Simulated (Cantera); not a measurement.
Feed: 1 mol SiO2, 0.61 mol CO, 1.1 mol N2.

Method: chemical equilibrium by Gibbs-energy minimisation in Cantera with the NASA 1993 tables (ideal gas, pure condensed phases). Candidate condensed phases: C, Si, SiC, SiO2, Si2N2O, Si3N4; 34 gas species. N2 is the only nitrogen source here; it is nearly inert below about 1500 K, so the nitride shown seldom forms there in practice. Mutual solubility and eutectic melting of coexisting phases are not modelled. The tables hold silica as quartz up to 1696 K and as liquid above; real silica turns to tridymite and cristobalite and melts near 1996 K. The numbers say what is thermodynamically allowed, not how fast it happens.

Stable condensed phases, one row left out:

```
T in K \ P in Pa
              10      36     130     460    1700    6000   22000   77000  280000 1000000
   1800        A       A       A       A       A       A       A       A       A       B
   1750        A       A       A       A       A       A       A       A       A       B
   1700        A       A       A       A       A       A       A       A       A       B
   1650        A       A       A       A       A       A       A       A       B       C
   1600        A       A       A       A       A       A       A       A       B       C
   1550        A       A       A       A       A       A       A       A       C       C
   1450        A       A       A       A       A       A       A       C       C       C
   1400        A       A       A       A       A       A       A       C       C       C
   1350        A       A       A       A       A       A       C       C       C       C
```

A: SiO2; B: SiO2 + Si2N2O; C: C + SiO2.

**Question.** Give the row for 1500 K.

**Answer.** 10: SiO2; 36: SiO2; 130: SiO2; 460: SiO2; 1700: SiO2; 6000: SiO2; 22000: SiO2; 77000: SiO2; 280000: C + SiO2; 1000000: C + SiO2.
